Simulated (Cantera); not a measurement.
Cantera with NASA thermochemical tables; ideal gases at 1 bar, condensed phases pure. Values are per mole of reaction as written; species without (g) are pure solids or liquids, kept so even where they would boil at 1 bar.

### Question
Between 350 and 850 K, where is each reaction favourable under standard conditions?
- NO(g) + CuO ⇌ NO2(g) + Cu

### Answer
- NO(g) + CuO ⇌ NO2(g) + Cu: ΔG° is 92 kJ at 350 K and 86 kJ at 850 K; it stays positive (K < 1). ΔH° is 94 kJ and ΔS° 10 J/K at 850 K.
